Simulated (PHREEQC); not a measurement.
Part of a PHREEQC output (ion-association model, phreeqc.dat) (species under 1e-09 mol/kgw left out):

```
Initial solution 1.

-----------------------------Solution composition------------------------------

	Elements           Molality       Moles

	F                 3.200e-02   3.200e-02
	K                 6.600e-03   6.600e-03
	Na                1.600e-02   1.600e-02
	S(6)              2.100e-04   2.100e-04
	Si                3.300e-03   3.300e-03

----------------------------Description of solution----------------------------

                                       pH  =   4.815      Charge balance
                                       pe  =   4.000
    Specific Conductance (µS/cm,  20°C)  = 1812
                        Density (g/cm³)  =   0.99944
                               Volume (L)  =   1.00197
                        Activity of water  =   0.999
                 Ionic strength (mol/kgw)  =   2.505e-02
                       Mass of water (kg)  =   1.000e+00
                 Total alkalinity (eq/kg)  =  -9.820e-03
                       Temperature (°C)  =  20.00
                  Electrical balance (eq)  =  -4.316e-12
 Percent error, 100*(Cat-|An|)/(Cat+|An|)  =  -0.00
                               Iterations  =   9
                                  Total H  = 1.110165e+02
                                  Total O  = 5.551078e+01

----------------------------Distribution of species----------------------------

                                               Log       Log       Log    mole V
   Species          Molality    Activity  Molality  Activity     Gamma  cm³/mol

   H+              1.734e-05   1.530e-05    -4.761    -4.815    -0.055      0.00
   H2O             5.551e+01   9.993e-01     1.744    -0.000     0.000     18.05
F             3.200e-02
   F-              1.732e-02   1.482e-02    -1.761    -1.829    -0.068     -1.27
   SiF6-2          2.368e-03   1.319e-03    -2.626    -2.880    -0.254     42.68
   HF              3.093e-04   3.111e-04    -3.510    -3.507     0.003     12.26
   NaF             1.162e-04   1.168e-04    -3.935    -3.932     0.003      7.06
   HF2-            1.972e-05   1.696e-05    -4.705    -4.770    -0.065     21.92
K             6.600e-03
   K+              6.595e-03   5.648e-03    -2.181    -2.248    -0.067      8.94
   KSO4-           4.586e-06   3.971e-06    -5.339    -5.401    -0.063     34.08
Na            1.600e-02
   Na+             1.588e-02   1.370e-02    -1.799    -1.863    -0.064     -1.58
   NaF             1.162e-04   1.168e-04    -3.935    -3.932     0.003      7.06
   NaSO4-          8.397e-06   7.271e-06    -5.076    -5.138    -0.063     14.96
S(6)          2.100e-04
   SO4-2           1.968e-04   1.094e-04    -3.706    -3.961    -0.255     14.25
   NaSO4-          8.397e-06   7.271e-06    -5.076    -5.138    -0.063     14.96
   KSO4-           4.586e-06   3.971e-06    -5.339    -5.401    -0.063     34.08
   HSO4-           1.699e-07   1.462e-07    -6.770    -6.835    -0.065     40.02
Si            3.300e-03
   SiF6-2          2.368e-03   1.319e-03    -2.626    -2.880    -0.254     42.68
   H4SiO4          9.316e-04   9.370e-04    -3.031    -3.028     0.003     52.53
   H3SiO4-         8.791e-09   7.547e-09    -8.056    -8.122    -0.066     27.95

------------------------------Saturation indices-------------------------------

  Phase               SI** log IAP   log K(293 K,   1 atm)

  Chalcedony        0.58     -3.03   -3.61  SiO2
  H2(g)           -17.67    -20.76   -3.09  H2
  H2O(g)           -1.63     -0.00    1.63  H2O
  O2(g)           -49.65    -52.50   -2.85  O2
  Quartz            1.03     -3.03   -4.06  SiO2
  SiO2(a)          -0.27     -3.03   -2.75  SiO2

**For a gas, SI = log10(fugacity). Fugacity = pressure * phi / 1 atm.
  For ideal gases, phi = 1.
```

What share of the F does its main species hold, and what mean charge does dissolved F carry?

F- holds 54 % of the F; over all its species the charge per F is -0.69.

No solid was allowed to form. Saturation is exceeded, for instance for Quartz (slow to form), Chalcedony (slow to form); the values hold only as long as no solid forms. Complexes and solids missing from the database can't appear. SiF6-2 is the database's only silicon fluoride. Rows of some solids may be left out of the saturation table. The pe isn't typed and stays at its default of 4, so the indices of metals, sulfur and redox gases mean little. The printed conductance leaves out ions that have no diffusion coefficient in the database.
